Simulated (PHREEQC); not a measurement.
Part of a PHREEQC output (ion-association model, wateq4f.dat) (species under 1e-09 mol/kgw left out):

```
Initial solution 1.

-----------------------------Solution composition------------------------------

	Elements           Molality       Moles

	As(3)             3.250e-03   3.250e-03
	Cl                1.050e-02   1.050e-02
	N(-3)             8.500e-03   8.500e-03
	Na                1.050e-02   1.050e-02

----------------------------Description of solution----------------------------

                                       pH  =  10.091      Charge balance
                                       pe  =   4.000
                        Activity of water  =   0.999
                 Ionic strength (mol/kgw)  =   1.329e-02
                       Mass of water (kg)  =   1.000e+00
                 Total alkalinity (eq/kg)  =   8.500e-03
                       Temperature (°C)  =  10.00
                  Electrical balance (eq)  =   7.783e-12
 Percent error, 100*(Cat-|An|)/(Cat+|An|)  =   0.00
                               Iterations  =   6
                                  Total H  = 1.110478e+02
                                  Total O  = 5.551601e+01

----------------------------Distribution of species----------------------------

                                               Log       Log       Log    mole V
   Species          Molality    Activity  Molality  Activity     Gamma  cm³/mol

   OH-             4.052e-05   3.605e-05    -4.392    -4.443    -0.051     (0)
   H2O             5.551e+01   9.994e-01     1.744    -0.000     0.000     18.02
As(3)         3.250e-03
   H2AsO3-         2.746e-03   2.450e-03    -2.561    -2.611    -0.049     (0)
   H3AsO3          5.040e-04   5.056e-04    -3.298    -3.296     0.001     (0)
   HAsO3-2         4.812e-08   3.051e-08    -7.318    -7.516    -0.198     (0)
Cl            1.050e-02
   Cl-             1.050e-02   9.347e-03    -1.979    -2.029    -0.051     (0)
N(-3)         8.500e-03
   NH3             5.713e-03   5.713e-03    -2.243    -2.243     0.000     (0)
   NH4+            2.787e-03   2.487e-03    -2.555    -2.604    -0.049     (0)
Na            1.050e-02
   Na+             1.050e-02   9.382e-03    -1.979    -2.028    -0.049     (0)

------------------------------Saturation indices-------------------------------

  Phase               SI** log IAP   log K(283 K,   1 atm)

  Arsenolite       -4.93     -6.59   -1.66  As2O3
  As_native       -31.97    -45.57  -13.60  As
  Claudetite       -4.99     -6.59   -1.60  As2O3
  H2(g)           -28.18    -31.26   -3.08  H2
  H2O(g)           -1.92     -0.00    1.92  H2O
  Halite           -5.60     -4.06    1.55  NaCl
  NH3(g)           -4.33     -2.24    2.09  NH3
  O2(g)           -32.18    -34.95   -2.77  O2

**For a gas, SI = log10(fugacity). Fugacity = pressure * phi / 1 atm.
  For ideal gases, phi = 1.
```

What share of the As does its main species hold, and what mean charge does dissolved As carry?

H2AsO3- holds 84 % of the As; over all its species the charge per As is -0.84.

No solid was allowed to form. Away from 25 °C the constants follow the database's enthalpies or fits; those with neither stay at their 25 °C values. Rows of some solids may be left out of the saturation table. The pe isn't typed and stays at its default of 4, so the indices of metals, sulfur and redox gases mean little. Solids whose constants lack an enthalpy keep their 25 °C log K in the table.
